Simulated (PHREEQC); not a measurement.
PHREEQC input (ion-association model, phreeqc.dat):

```
SOLUTION 1
  temp 25
  units mol/kgw
  pH 7 charge
  N(5) 0.045
  S(6) 9.5e-05
  Cu(2) 9.5e-05
END
```

Output (species under 1e-12 mol/kgw left out):

```
Initial solution 1.

-----------------------------Solution composition------------------------------

	Elements           Molality       Moles

	Cu(2)             9.500e-05   9.500e-05
	N(5)              4.500e-02   4.500e-02
	S(6)              9.500e-05   9.500e-05

----------------------------Description of solution----------------------------

                                       pH  =   1.414      Charge balance
                                       pe  =   4.000
    Specific Conductance (µS/cm,  25°C)  = 16574
                        Density (g/cm³)  =   0.99856
                               Volume (L)  =   1.00430
                        Activity of water  =   0.998
                 Ionic strength (mol/kgw)  =   4.525e-02
                       Mass of water (kg)  =   1.000e+00
                 Total alkalinity (eq/kg)  =  -4.500e-02
                       Temperature (°C)  =  25.00
                  Electrical balance (eq)  =  -1.693e-17
 Percent error, 100*(Cat-|An|)/(Cat+|An|)  =  -0.00
                               Iterations  =  11
                                  Total H  = 1.110574e+02
                                  Total O  = 5.564160e+01

----------------------------Distribution of species----------------------------

                                               Log       Log       Log    mole V
   Species          Molality    Activity  Molality  Activity     Gamma  cm³/mol

   H+              4.494e-02   3.855e-02    -1.347    -1.414    -0.067      0.00
   H2O             5.551e+01   9.985e-01     1.744    -0.001     0.000     18.07
Cu(2)         9.500e-05
   Cu+2            9.486e-05   4.692e-05    -4.023    -4.329    -0.306    -26.14
   CuSO4           1.355e-07   1.369e-07    -6.868    -6.864     0.005     13.09
   CuOH+           1.477e-11   1.215e-11   -10.831   -10.915    -0.085     (0)
N(5)          4.500e-02
   NO3-            4.500e-02   3.660e-02    -1.347    -1.436    -0.090     29.66
S(6)          9.500e-05
   HSO4-           6.477e-05   5.356e-05    -4.189    -4.271    -0.083     40.44
   SO4-2           3.009e-05   1.429e-05    -4.522    -4.845    -0.323     15.20
   CuSO4           1.355e-07   1.369e-07    -6.868    -6.864     0.005     13.09

------------------------------Saturation indices-------------------------------

  Phase               SI** log IAP   log K(298 K,   1 atm)

  H2(g)           -10.88    -13.98   -3.10  H2
  H2O(g)           -1.50     -0.00    1.50  H2O
  O2(g)           -61.53    -64.43   -2.89  O2

**For a gas, SI = log10(fugacity). Fugacity = pressure * phi / 1 atm.
  For ideal gases, phi = 1.
```

No solid was allowed to form. Complexes and solids missing from the database can't appear. Rows of some solids may be left out of the saturation table. The pe isn't typed and stays at its default of 4, so the indices of metals, sulfur and redox gases mean little.
